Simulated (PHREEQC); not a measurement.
0.64 g of hydrous ferric oxide (600 m²/g; 0.2 weak and 0.005 strong sites per Fe, Dzombak-Morel constants, diffuse double layer) in 1 kg of water with 0.05 mol/kgw of an inert sodium salt and 0.00048 mol ZnSO4, 0.00011 mol ZnCl2 and 0.0013 mol NaAsO2, at 25 °C; the pH is set by adding NaOH or the inert anion's acid. No oxygen is let in. The system is closed to CO2. Precipitation was switched off in this run.

The series has 17 steps of pH, from 4 to 12.

All values are PHREEQC results (ion-association model, wateq4f.dat), not measurements.

Problem. Near which pH is half of the Zn sorbed, and on which side is more sorbed?

Solution. Near pH 8.3, with more sorbed at higher pH.

Problem. Near which pH is half of the As sorbed, and on which side is more sorbed?

Solution. Near pH 9.9, with more sorbed at lower pH.

Problem. At which pH does the surface charge pass through zero?

Solution. Near pH 10.0.

Along this series the solution becomes supersaturated in solids that the run did not let form, among them Zn(OH)2-e, Zn4(OH)6SO4, Zn5(OH)8Cl2.
